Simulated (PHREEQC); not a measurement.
Part of a PHREEQC output (ion-association model, wateq4f.dat) (species under 1e-09 mol/kgw left out):

```
Initial solution 1.

-----------------------------Solution composition------------------------------

	Elements           Molality       Moles

	Mg                1.300e-04   1.300e-04
	Na                2.400e-02   2.400e-02
	S(6)              1.213e-02   1.213e-02

----------------------------Description of solution----------------------------

                                       pH  =   7.088      Charge balance
                                       pe  =   4.000
                        Activity of water  =   0.999
                 Ionic strength (mol/kgw)  =   3.495e-02
                       Mass of water (kg)  =   1.000e+00
                 Total alkalinity (eq/kg)  =  -2.620e-18
                       Temperature (°C)  =  25.00
                  Electrical balance (eq)  =   3.494e-15
 Percent error, 100*(Cat-|An|)/(Cat+|An|)  =   0.00
                               Iterations  =   4
                                  Total H  = 1.110124e+02
                                  Total O  = 5.555474e+01

----------------------------Distribution of species----------------------------

                                               Log       Log       Log    mole V
   Species          Molality    Activity  Molality  Activity     Gamma  cm³/mol

   OH-             1.467e-07   1.225e-07    -6.833    -6.912    -0.078     (0)
   H+              9.409e-08   8.168e-08    -7.026    -7.088    -0.061      0.00
   H2O             5.551e+01   9.994e-01     1.744    -0.000     0.000     18.07
Mg            1.300e-04
   Mg+2            7.596e-05   4.004e-05    -4.119    -4.398    -0.278     (0)
   MgSO4           5.404e-05   5.447e-05    -4.267    -4.264     0.003     (0)
   MgOH+           2.081e-09   1.779e-09    -8.682    -8.750    -0.068     (0)
Na            2.400e-02
   Na+             2.333e-02   1.967e-02    -1.632    -1.706    -0.074     (0)
   NaSO4-          6.749e-04   5.723e-04    -3.171    -3.242    -0.072     (0)
S(6)          1.213e-02
   SO4-2           1.140e-02   5.804e-03    -1.943    -2.236    -0.293     (0)
   NaSO4-          6.749e-04   5.723e-04    -3.171    -3.242    -0.072     (0)
   MgSO4           5.404e-05   5.447e-05    -4.267    -4.264     0.003     (0)
   HSO4-           5.474e-08   4.609e-08    -7.262    -7.336    -0.075     (0)

------------------------------Saturation indices-------------------------------

  Phase               SI** log IAP   log K(298 K,   1 atm)

  Brucite          -7.06      9.78   16.84  Mg(OH)2
  Epsomite         -4.50     -6.64   -2.14  MgSO4:7H2O
  H2(g)           -22.18    -25.33   -3.15  H2
  H2O(g)           -1.51     -0.00    1.51  H2O
  Mirabilite       -4.54     -5.65   -1.11  Na2SO4:10H2O
  O2(g)           -38.84    -41.73   -2.89  O2
  Thenardite       -5.47     -5.65   -0.18  Na2SO4

**For a gas, SI = log10(fugacity). Fugacity = pressure * phi / 1 atm.
  For ideal gases, phi = 1.
```

Problem. What share of the Mg does its main species hold, and what mean charge does dissolved Mg carry?

Solution. Mg+2 holds 58 % of the Mg; over all its species the charge per Mg is 1.17.

This is a speciation only: nothing precipitates in the calculation. Rows of some solids may be left out of the saturation table. The pe isn't typed and stays at its default of 4, so the indices of metals, sulfur and redox gases mean little.
